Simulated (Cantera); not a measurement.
Standard-state values (1 bar) from the NASA 1993 polynomials, evaluated with Cantera. Values are per mole of reaction as written; species without (g) are pure solids or liquids, kept so even where they would boil at 1 bar.

Hg(g) + N2O(g) = N2(g) + HgO, with ΔH° = -233.7 kJ and ΔS° = -133.0 J/K at 300 K.

Problem. How far is the shortcut ΔG° ≈ ΔH°(300 K) − T·ΔS°(300 K) from the full temperature-dependent value at 373, 423, 473, 523, 573, 623, 673, 723 K?

Solution. 
```
T (K)  shortcut (kJ)  full (kJ)  difference (kJ)  difference in log10 K
-----  -------------  ---------  ---------------  ---------------------
373           -184.1     -184.2              0.1                  -0.02
423           -177.5     -177.8              0.3                  -0.04
473           -170.8     -171.4              0.6                  -0.07
523           -164.2     -165.1              0.9                  -0.09
573           -157.5     -158.9              1.4                  -0.13
623           -150.9     -152.7              1.9                  -0.16
673           -144.2     -146.6              2.4                  -0.19
723           -137.6     -140.6              3.0                  -0.22
```
The shortcut ignores the heat-capacity change of the reaction.
